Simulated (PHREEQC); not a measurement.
PHREEQC input (ion-association model, wateq4f.dat):

```
SOLUTION_SPECIES
  PO4-3 + 3H+ = H3PO4  # constants of phreeqc.dat
    -log_k 21.721
    -delta_h -10.1 kJ
SOLUTION 1
  temp 25
  units mol/kgw
  pH 7 charge
  P 0.085
  Na 0.255
END
```

Output (species under 1e-10 mol/kgw left out):

```
Initial solution 1.

-----------------------------Solution composition------------------------------

	Elements           Molality       Moles

	Na                2.550e-01   2.550e-01
	P                 8.500e-02   8.500e-02

----------------------------Description of solution----------------------------

                                       pH  =  12.097      Charge balance
                                       pe  =   4.000
                        Activity of water  =   0.994
                 Ionic strength (mol/kgw)  =   4.671e-01
                       Mass of water (kg)  =   1.000e+00
                 Total alkalinity (eq/kg)  =   1.700e-01
                       Temperature (°C)  =  25.00
                  Electrical balance (eq)  =   8.904e-13
 Percent error, 100*(Cat-|An|)/(Cat+|An|)  =   0.00
                               Iterations  =  10
                                  Total H  = 1.110514e+02
                                  Total O  = 5.586571e+01

----------------------------Distribution of species----------------------------

                                               Log       Log       Log    mole V
   Species          Molality    Activity  Molality  Activity     Gamma  cm³/mol

   OH-             1.950e-02   1.244e-02    -1.710    -1.905    -0.195     (0)
   H2O             5.551e+01   9.939e-01     1.744    -0.003     0.000     18.07
Na            2.550e-01
   Na+             2.531e-01   1.797e-01    -0.597    -0.745    -0.149     (0)
   NaHPO4-         1.947e-03   1.355e-03    -2.711    -2.868    -0.158     (0)
P             8.500e-02
   PO4-3           6.550e-02   2.179e-03    -1.184    -2.662    -1.478     (0)
   HPO4-2          1.755e-02   3.866e-03    -1.756    -2.413    -0.657     (0)
   NaHPO4-         1.947e-03   1.355e-03    -2.711    -2.868    -0.158     (0)
   H2PO4-          7.161e-08   4.982e-08    -7.145    -7.303    -0.158     (0)

------------------------------Saturation indices-------------------------------

  Phase               SI** log IAP   log K(298 K,   1 atm)

  H2(g)           -32.19    -35.34   -3.15  H2
  H2O(g)           -1.51     -0.00    1.51  H2O
  O2(g)           -18.81    -21.70   -2.89  O2

**For a gas, SI = log10(fugacity). Fugacity = pressure * phi / 1 atm.
  For ideal gases, phi = 1.
```

This is a speciation only: nothing precipitates in the calculation. H3PO4, which wateq4f.dat lacks, is added to it with the constant of phreeqc.dat. Rows of some solids may be left out of the saturation table. The pe isn't typed and stays at its default of 4, so the indices of metals, sulfur and redox gases mean little.
